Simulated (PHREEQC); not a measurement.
PHREEQC input (ion-association model, phreeqc.dat):

```
SOLUTION 1
  temp 25
  units mg/L
  pH 2.22
  pe 12.6
  Na 375
  K 276
  Ca 678
  Mg 124
  Cl 479
  S(6) 3100 as SO4
  Br 115
  Si 9.7 as SiO2
  Fe(3) 2.39
END
```

Output (species under 1e-08 mol/kgw left out):

```
Initial solution 1.

-----------------------------Solution composition------------------------------

	Elements           Molality       Moles

	Br                1.447e-03   1.447e-03
	Ca                1.700e-02   1.700e-02
	Cl                1.358e-02   1.358e-02
	Fe(3)             4.302e-05   4.302e-05
	K                 7.095e-03   7.095e-03
	Mg                5.127e-03   5.127e-03
	Na                1.640e-02   1.640e-02
	S(6)              3.244e-02   3.244e-02
	Si                1.623e-04   1.623e-04

----------------------------Description of solution----------------------------

                                       pH  =   2.220
                                       pe  =  12.600
    Specific Conductance (µS/cm,  25°C)  = 7658
                        Density (g/cm³)  =   1.00158
                               Volume (L)  =   1.00362
                        Activity of water  =   0.998
                 Ionic strength (mol/kgw)  =   9.094e-02
                       Mass of water (kg)  =   1.000e+00
                 Total alkalinity (eq/kg)  =  -1.290e-02
                       Temperature (°C)  =  25.00
                  Electrical balance (eq)  =   7.903e-04
 Percent error, 100*(Cat-|An|)/(Cat+|An|)  =   0.68
                               Iterations  =   8
                                  Total H  = 1.110259e+02
                                  Total O  = 5.563662e+01

----------------------------Distribution of species----------------------------

                                               Log       Log       Log    mole V
   Species          Molality    Activity  Molality  Activity     Gamma  cm³/mol

   H+              7.266e-03   6.026e-03    -2.139    -2.220    -0.081      0.00
   H2O             5.551e+01   9.984e-01     1.744    -0.001     0.000     18.07
Br            1.447e-03
   Br-             1.447e-03   1.101e-03    -2.840    -2.958    -0.119     24.80
Ca            1.700e-02
   Ca+2            1.119e-02   4.493e-03    -1.951    -2.347    -0.396    -17.46
   CaSO4           5.526e-03   5.643e-03    -2.258    -2.248     0.009      7.50
   CaHSO4+         2.842e-04   2.235e-04    -3.546    -3.651    -0.104     (0)
Cl            1.358e-02
   Cl-             1.358e-02   1.050e-02    -1.867    -1.979    -0.112     18.33
   FeCl+2          2.800e-07   1.086e-07    -6.553    -6.964    -0.411     (0)
Fe(3)         4.302e-05
   FeSO4+          3.359e-05   2.651e-05    -4.474    -4.577    -0.103     (0)
   Fe(SO4)2-       5.208e-06   4.096e-06    -5.283    -5.388    -0.104     (0)
   Fe+3            1.846e-06   3.423e-07    -5.734    -6.466    -0.732     (0)
   FeHSO4+2        1.117e-06   4.277e-07    -5.952    -6.369    -0.417     (0)
   FeOH+2          9.443e-07   3.662e-07    -6.025    -6.436    -0.411     (0)
   FeCl+2          2.800e-07   1.086e-07    -6.553    -6.964    -0.411     (0)
   Fe(OH)2+        2.530e-08   2.009e-08    -7.597    -7.697    -0.100     (0)
K             7.095e-03
   K+              6.769e-03   5.220e-03    -2.169    -2.282    -0.113      9.23
   KSO4-           3.263e-04   2.591e-04    -3.486    -3.587    -0.100     34.36
Mg            5.127e-03
   Mg+2            3.059e-03   1.275e-03    -2.514    -2.894    -0.380    -21.16
   MgSO4           2.068e-03   2.111e-03    -2.685    -2.675     0.009      5.84
Na            1.640e-02
   Na+             1.584e-02   1.252e-02    -1.800    -1.902    -0.102     -1.11
   NaSO4-          5.583e-04   4.432e-04    -3.253    -3.353    -0.100     16.17
S(6)          3.244e-02
   SO4-2           1.837e-02   7.063e-03    -1.736    -2.151    -0.415     15.53
   CaSO4           5.526e-03   5.643e-03    -2.258    -2.248     0.009      7.50
   HSO4-           5.261e-03   4.138e-03    -2.279    -2.383    -0.104     40.52
   MgSO4           2.068e-03   2.111e-03    -2.685    -2.675     0.009      5.84
   NaSO4-          5.583e-04   4.432e-04    -3.253    -3.353    -0.100     16.17
   KSO4-           3.263e-04   2.591e-04    -3.486    -3.587    -0.100     34.36
   CaHSO4+         2.842e-04   2.235e-04    -3.546    -3.651    -0.104     (0)
   FeSO4+          3.359e-05   2.651e-05    -4.474    -4.577    -0.103     (0)
   Fe(SO4)2-       5.208e-06   4.096e-06    -5.283    -5.388    -0.104     (0)
   FeHSO4+2        1.117e-06   4.277e-07    -5.952    -6.369    -0.417     (0)
Si            1.623e-04
   H4SiO4          1.623e-04   1.657e-04    -3.790    -3.781     0.009     52.08

------------------------------Saturation indices-------------------------------

  Phase               SI** log IAP   log K(298 K,   1 atm)

  Chalcedony       -0.23     -3.78   -3.55  SiO2
  Chrysotile      -35.13     -2.93   32.20  Mg3Si2O5(OH)4
  Fe(OH)3(a)       -4.70      0.19    4.89  Fe(OH)3
  Goethite          1.19      0.19   -1.00  FeOOH
  Gypsum            0.08     -4.50   -4.58  CaSO4:2H2O
  H2(g)           -29.69    -32.79   -3.10  H2
  H2O(g)           -1.50     -0.00    1.50  H2O
  Halite           -5.45     -3.88    1.57  NaCl
  Hematite          4.39      0.39   -4.01  Fe2O3
  Jarosite-K       -3.46    -12.67   -9.21  KFe3(SO4)2(OH)6
  O2(g)           -23.91    -26.80   -2.89  O2
  Quartz            0.20     -3.78   -3.98  SiO2
  Sepiolite       -24.01     -8.25   15.76  Mg2Si3O7.5OH:3H2O
  Sepiolite(d)    -26.91     -8.25   18.66  Mg2Si3O7.5OH:3H2O
  SiO2(a)          -1.07     -3.78   -2.71  SiO2
  Sylvite          -5.16     -4.26    0.90  KCl
  Talc            -31.88    -10.48   21.40  Mg3Si4O10(OH)2

**For a gas, SI = log10(fugacity). Fugacity = pressure * phi / 1 atm.
  For ideal gases, phi = 1.
```

Precipitation was switched off in this run. The solution is supersaturated, for example in Gypsum, Hematite (slow to form), so a real one may precipitate; this is no full list. Rows of some solids may be left out of the saturation table.
